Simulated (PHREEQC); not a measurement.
0.2 g of hydrous ferric oxide (600 m²/g; 0.2 weak and 0.005 strong sites per Fe, Dzombak-Morel constants, diffuse double layer) in 1 kg of water with 0.3 mol/kgw of an inert sodium salt and 0.00017 mol CuSO4, at 25 °C; the pH is set by adding NaOH or the inert anion's acid. Oxygen alone is held at its pressure in air (log pO2 = -0.68). The system is closed to CO2. Nothing may precipitate in this run.

Base run: PHREEQC, ion-association model, wateq4f.dat. Each further column changes one thing. The table gives Cu sorbed (%).

```csv
pH,base,no electrostatic term (-no_edl),background salt from 0.3 to 0.03 mol/kgw,oxide from 0.2 to 1 g/kgw
3,0.0,0.0,0.0,0.1
4,1.3,1.3,?,?
5,20.3,24.7,?,?
6,87.7,?,89.6,98.7
7,99.1,99.9,98.9,100.0
8,98.8,99.8,97.7,100.0
9,96.5,96.8,?,99.9
10,89.9,42.7,93.9,99.8
11,70.0,3.1,?,98.8
```

Task: What belongs in the gaps?

Result: 
- 4, background salt from 0.3 to 0.03 mol/kgw: 2.0
- 4, oxide from 0.2 to 1 g/kgw: 6.1
- 5, background salt from 0.3 to 0.03 mol/kgw: 24.9
- 5, oxide from 0.2 to 1 g/kgw: 62.8
- 6, no electrostatic term (-no_edl): 94.7
- 9, background salt from 0.3 to 0.03 mol/kgw: 96.1
- 11, background salt from 0.3 to 0.03 mol/kgw: 87.3

In at least one series the solution becomes supersaturated in solids that the run did not let form, among them Tenorite. The database's constant for dissolved Cu(OH)2 is higher than later reviews accept. The oxide is taken as insoluble; below pH 4 it would dissolve.
